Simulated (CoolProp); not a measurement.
A single-stage vapour-compression cycle with R1234yf: evaporating at 281.15 K (dew point), condensing at 320.15 K (bubble point), superheat 10 K, subcooling 5 K, compressor efficiency 0.75, no pressure losses. Each further row changes one setting.

The numbers come from the reference Helmholtz-energy equation of state, Lemmon 2022 in CoolProp.

```csv
case,cooling COP,pressure ratio,discharge temperature (K),refrigerating effect (kJ/kg),volumetric capacity (kJ/m³)
as stated,(withheld),2.95,332.4,120,2600
evaporating temperature 286.15 K,5.32,(withheld),331.9,124,3110
condensing temperature 315.15 K,(withheld),2.61,327.3,128,2760
subcooling 10 K,4.70,2.95,332.4,128,2760
superheat 20 K,(withheld),2.95,342.1,130,(withheld)
compressor efficiency 0.65,(withheld),2.95,(withheld),120,2600
```

Problem. Fill in the missing entries.

Solution. 
- as stated, cooling COP: 4.43
- evaporating temperature 286.15 K, pressure ratio: 2.52
- condensing temperature 315.15 K, cooling COP: 5.28
- superheat 20 K, cooling COP: 4.53
- superheat 20 K, volumetric capacity (kJ/m³): 2680
- compressor efficiency 0.65, cooling COP: 3.84
- compressor efficiency 0.65, discharge temperature (K): 336.0
